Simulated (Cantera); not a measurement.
An isothermal, constant-pressure homogeneous reactor starts with 0.238 % C2H4, 0.427 % O2, 99.3 % N2, equivalence ratio 1.7, at 1050 K and 1400000 Pa.

Detailed kinetics in Cantera: GRI-Mech 3.0 (53 species, 325 reactions). GRI-Mech 3.0 was tuned for natural gas; its chemistry of ethylene as a main component is partial and can be far from experiment. The pressure lies above the range GRI-Mech 3.0 was tuned for (to about 10 atm).

### Question
Predict: x(C2H4) at 2.00 s; x(O2) at 2.00 s; x(H2) at 2.00 s; x(HO2) at 2.00 s; x(CH2O) at 2.00 s.

### Answer
| Quantity | Value |
|---|---|
| x(C2H4) at 2.00 s | 0.000132 (gas-phase equilibrium <1e-12) |
| x(O2) at 2.00 s | 3.83e-6 (gas-phase equilibrium <1e-12) |
| x(H2) at 2.00 s | 0.000719 (gas-phase equilibrium 0.00296) |
| x(HO2) at 2.00 s | 1.32e-9 (gas-phase equilibrium <1e-12) |
| x(CH2O) at 2.00 s | 1.98e-7 (gas-phase equilibrium 6.12e-11) |
